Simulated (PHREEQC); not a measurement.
Solution (25 °C): 0.007 mol Na2HAsO4 and 5.5e-05 mol CuSO4 per kg of water. Closed to the air; pH follows from the charge balance.

The numbers come from PHREEQC with the ion-association model, wateq4f.dat.

Task: Give the saturation index SI = log(IAP/K) of Cu(OH)2 (Cu(OH)2), Cu3(AsO4)2:6w (Cu3(AsO4)2:6H2O), Antlerite (Cu3(OH)4SO4), Brochantite (Cu4(OH)6SO4), Tenorite (CuO), before anything precipitates. Which could form?

Result: Cu(OH)2 +0.78; Cu3(AsO4)2:6w +0.49; Antlerite -1.93; Brochantite +0.44; Tenorite +1.80. Supersaturated: Cu(OH)2, Cu3(AsO4)2:6w, Brochantite, Tenorite. (pH 8.70.)

The database has no arsenate complexes of Cu. The database's constant for dissolved Cu(OH)2 is higher than later reviews accept.
